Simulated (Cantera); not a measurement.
A Cantera script and what it prints.

```python
import numpy as np
import cantera as ct

gas_names = """
    C CCL CCL2 CCL3 CCL4 CH CHCL CHCL3 CH2 CH2CL2 CH3 CH3CL CH4 C2 C2CL2 C2CL4 C2CL6 C2H C2HCL
    C2H2,acetylene C2H2,vinylidene C2H3,vinyl C2H4 C2H5 C2H6 C3 C3H3,propargyl C3H4,allene C3H4,propyne
    C3H4,cyclo- C3H5,allyl C3H6,propylene C3H6,cyclo- C3H7,n-propyl C3H7,i-propyl C3H8 C4 C4H2
    C4H4,1,3-cyclo- C4H6,butadiene C4H6,2-butyne C4H6,cyclo- C4H8,1-butene C4H8,cis2-buten
    C4H8,tr2-butene C4H8,isobutene C4H8,cyclo- C4H9,n-butyl C4H9,i-butyl C4H9,s-butyl C4H9,t-butyl
    C4H10,isobutane C4H10,n-butane C5 C5H6,1,3cyclo- C5H8,cyclo- C5H10,1-pentene C5H10,cyclo-
    C5H11,pentyl C5H11,t-pentyl C5H12,n-pentane C5H12,i-pentane CH3C(CH3)2CH3 C6H2 C6H5,phenyl C6H6
    C6H10,cyclo- C6H12,1-hexene C6H12,cyclo- C6H13,n-hexyl C7H7,benzyl C7H8 C7H14,1-heptene
    C7H15,n-heptyl C7H16,n-heptane C8H8,styrene C8H10,ethylbenz C8H16,1-octene C8H17,n-octyl
    C8H18,isooctane C8H18,n-octane C9H19,n-nonyl C10H8,naphthale C10H21,n-decyl C12H9,o-bipheny
    C12H10,bipheny CL CL2 H HCL H2 Si SiC SiC2 SiC4H12 SiCL SiCL2 SiCL3 SiCL4 SiH SiHCL3 SiH2 SiH2CL2
    SiH3 SiH3CL SiH4 Si2 Si2C Si3
""".split()
cond_names = """
    C(gr) C6H6(L) C7H8(L) C8H18(L),n-octa Si(cr) Si(L) SiC(b)
""".split()


def load(file, names, dense=False):
    # The tables refer to 1 bar. Condensed volumes are neglected.
    table = {s.name: s for s in ct.Species.list_from_file(file)}
    out = []
    for n in names:
        d = dict(table[n].input_data)
        d["thermo"] = dict(d["thermo"], **{"reference-pressure": 1e5})
        if dense:
            d["equation-of-state"] = {"model": "constant-volume", "density": "1e6 g/cm^3"}
        out.append(ct.Species.from_dict(d))
    return out


gas = ct.Solution(thermo="ideal-gas", species=load("nasa_gas.yaml", gas_names))
cond = {s.name: ct.Solution(thermo="fixed-stoichiometry", species=[s], name=s.name)
        for s in load("nasa_condensed.yaml", cond_names, dense=True)}
atoms = {
    'SiHCl3': {'Si': 1, 'H': 1, 'CL': 3},
    'C3H8': {'C': 3, 'H': 8},
    'H2': {'H': 2},
}
top_T = {'C(gr)': 4500, 'SiC(b)': 3050}  # K; cautious upper limits of use, not melting points


def equilibrate(T, P, feed):
    n = {}
    for name, mol in feed.items():
        for a, k in atoms[name].items():
            n[a] = n.get(a, 0.0) + k * mol
    gas.TPX = T, P, n
    mass = sum(n.values()) * gas.mean_molecular_weight
    gas.equilibrate("TP")
    valid = [c for c in cond.values() if c.min_temp <= T <= top_T.get(c.name, c.max_temp)]
    mix = ct.Mixture([(gas, mass / gas.mean_molecular_weight)] + [(c, 0.0) for c in valid])
    mix.T, mix.P = T, P
    mix.equilibrate("TP", solver="gibbs", rtol=1e-10, max_steps=50000)
    return mix


results = []
feed = {'SiHCl3': 1, 'C3H8': 0.13, 'H2': 110}  # mol
P = 360  # Pa
for T in [1548, 1573, 1598, 1623, 1648, 1673, 1698, 1723, 1748, 1773, 1798, 1823, 1848]:
    mix = equilibrate(T, P, feed)
    results.append((T, P, feed, dict(zip(mix.species_names, mix.species_moles))))
    x = sorted(zip(gas.X, gas.species_names), reverse=True)
    print(f"T = {T:g} K  P = {P:g} Pa  gas = {mix.phase_moles(0):.4g} mol")
    print("   x: " + "  ".join(f"{s} {v:.3e}" for v, s in x if v > 1e-06))
    print("   condensed (mol): " + ("  ".join(f"{mix.phase(i).name} {mix.phase_moles(i):.4g}"
          for i in range(1, mix.n_phases) if mix.phase_moles(i) > 1e-12) or "none"))
```

It prints:

```
T = 1548 K  P = 360 Pa  gas = 112.6 mol
   x: H2 9.746e-01  HCL 2.301e-02  SiCL2 1.808e-03  H 5.067e-04  CL 9.552e-06  Si 8.826e-06  SiCL 6.060e-06  SiCL3 4.669e-06  SiH2 2.657e-06  SiH 1.385e-06
   condensed (mol): Si(cr) 0.4039  SiC(b) 0.39
T = 1573 K  P = 360 Pa  gas = 112.6 mol
   x: H2 9.745e-01  HCL 2.296e-02  SiCL2 1.831e-03  H 6.689e-04  Si 1.527e-05  CL 1.253e-05  SiCL 8.595e-06  SiCL3 4.070e-06  SiH2 3.576e-06  SiH 2.178e-06
   condensed (mol): Si(cr) 0.4001  SiC(b) 0.39
T = 1598 K  P = 360 Pa  gas = 112.6 mol
   x: H2 9.743e-01  HCL 2.290e-02  SiCL2 1.853e-03  H 8.757e-04  Si 2.598e-05  CL 1.629e-05  SiCL 1.205e-05  SiH2 4.768e-06  SiCL3 3.561e-06  SiH 3.377e-06
   condensed (mol): Si(cr) 0.3957  SiC(b) 0.39
T = 1623 K  P = 360 Pa  gas = 112.6 mol
   x: H2 9.740e-01  HCL 2.285e-02  SiCL2 1.875e-03  H 1.137e-03  Si 4.346e-05  CL 2.101e-05  SiCL 1.672e-05  SiH2 6.300e-06  SiH 5.163e-06  SiCL3 3.129e-06
   condensed (mol): Si(cr) 0.3904  SiC(b) 0.39
T = 1648 K  P = 360 Pa  gas = 112.6 mol
   x: H2 9.737e-01  HCL 2.279e-02  SiCL2 1.895e-03  H 1.465e-03  Si 7.155e-05  CL 2.689e-05  SiCL 2.296e-05  SiH2 8.252e-06  SiH 7.792e-06  SiCL3 2.758e-06
   condensed (mol): Si(cr) 0.3837  SiC(b) 0.39
T = 1673 K  P = 360 Pa  gas = 112.6 mol
   x: H2 9.733e-01  HCL 2.273e-02  SiCL2 1.913e-03  H 1.872e-03  Si 1.160e-04  CL 3.416e-05  SiCL 3.122e-05  SiH 1.161e-05  SiH2 1.072e-05  SiCL3 2.440e-06
   condensed (mol): Si(cr) 0.3749  SiC(b) 0.3899
T = 1698 K  P = 360 Pa  gas = 112.7 mol
   x: H2 9.727e-01  HCL 2.272e-02  H 2.377e-03  SiCL2 1.907e-03  Si 1.824e-04  CL 4.318e-05  SiCL 4.143e-05  SiH 1.681e-05  SiH2 1.359e-05  SiCL3 2.143e-06  Si2C 1.087e-06
   condensed (mol): Si(L) 0.3659  SiC(b) 0.3899
T = 1723 K  P = 360 Pa  gas = 112.7 mol
   x: H2 9.719e-01  HCL 2.280e-02  H 2.996e-03  SiCL2 1.850e-03  Si 2.732e-04  CL 5.445e-05  SiCL 5.287e-05  SiH 2.324e-05  SiH2 1.650e-05  Si2C 1.889e-06  SiCL3 1.847e-06  Si2 1.294e-06
   condensed (mol): Si(L) 0.3594  SiC(b) 0.3898
T = 1748 K  P = 360 Pa  gas = 112.8 mol
   x: H2 9.710e-01  HCL 2.287e-02  H 3.752e-03  SiCL2 1.795e-03  Si 4.043e-04  CL 6.819e-05  SiCL 6.695e-05  SiH 3.182e-05  SiH2 1.993e-05  Si2C 3.228e-06  Si2 2.078e-06  SiCL3 1.597e-06
   condensed (mol): Si(L) 0.3474  SiC(b) 0.3896
T = 1773 K  P = 360 Pa  gas = 112.9 mol
   x: H2 9.698e-01  HCL 2.293e-02  H 4.669e-03  SiCL2 1.741e-03  Si 5.917e-04  CL 8.483e-05  SiCL 8.418e-05  SiH 4.316e-05  SiH2 2.393e-05  Si2C 5.432e-06  Si2 3.291e-06  SiCL3 1.385e-06
   condensed (mol): Si(L) 0.3279  SiC(b) 0.3894
T = 1798 K  P = 360 Pa  gas = 113 mol
   x: H2 9.684e-01  HCL 2.297e-02  H 5.775e-03  SiCL2 1.689e-03  Si 8.568e-04  SiCL 1.051e-04  CL 1.049e-04  SiH 5.804e-05  SiH2 2.858e-05  Si2C 9.004e-06  Si2 5.146e-06  Si3 1.226e-06  SiCL3 1.204e-06
   condensed (mol): Si(L) 0.2981  SiC(b) 0.389
T = 1823 K  P = 360 Pa  gas = 113.1 mol
   x: H2 9.666e-01  HCL 2.299e-02  H 7.099e-03  SiCL2 1.638e-03  Si 1.228e-03  SiCL 1.304e-04  CL 1.288e-04  SiH 7.740e-05  SiH2 3.395e-05  Si2C 1.471e-05  Si2 7.946e-06  Si3 1.867e-06  SiCL3 1.050e-06
   condensed (mol): Si(L) 0.2544  SiC(b) 0.3883
T = 1848 K  P = 360 Pa  gas = 113.2 mol
   x: H2 9.645e-01  HCL 2.300e-02  H 8.678e-03  Si 1.743e-03  SiCL2 1.588e-03  SiCL 1.606e-04  CL 1.573e-04  SiH 1.024e-04  SiH2 4.012e-05  Si2C 2.372e-05  Si2 1.212e-05  Si3 2.811e-06
   condensed (mol): Si(L) 0.1921  SiC(b) 0.3872
```

Equilibrium computed with Cantera from the NASA thermochemical tables; the gas is ideal and each condensed phase is pure. Mutual solubility and eutectic melting of coexisting phases are not modelled. The tables' values for SiCl are old estimates; treat these amounts as uncertain. Gases not in the tables: Si2H6 and higher silanes.
